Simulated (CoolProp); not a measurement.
The fluid at 517.04 K and 5.56 MPa flows at 0.63 m/s in a round tube of 2 mm bore and 0.25 µm roughness, fully developed (64/Re and Nu = 3.66 if laminar; Colebrook and Gnielinski if turbulent). The same conditions are run with several fluids, on thermodynamics alone (safety and materials aside).

Values from CoolProp's reference Helmholtz-energy equation of state of each fluid (n-octane: Beckmüller 2019; p-xylene: Zhou 2012; o-xylene: Zhou 2012; n-dodecane: Lemmon 2004; n-heptane: Span 2003).

Problem. Rank n-octane, p-xylene, o-xylene, n-dodecane, n-heptane by Reynolds number, highest first.

Solution. n-heptane (7710), p-xylene (6980), n-octane (6750), o-xylene (5830), n-dodecane (4060)

```
fluid       Darcy friction factor  pressure drop (Pa/m)  heat-transfer coefficient (W/(m² K))  mass flow (kg/h)
----------  ---------------------  --------------------  ------------------------------------  ----------------
n-octane                   0.0345                  1720                                  1660              3.57
p-xylene                   0.0342                  2210                                  1830              4.64
o-xylene                   0.0359                  2410                                  1660              4.82
n-dodecane                 0.0399                  2310                                  1400              4.17
n-heptane                  0.0333                  1520                                  1740              3.29
```

Transport values come from each fluid's own correlations.
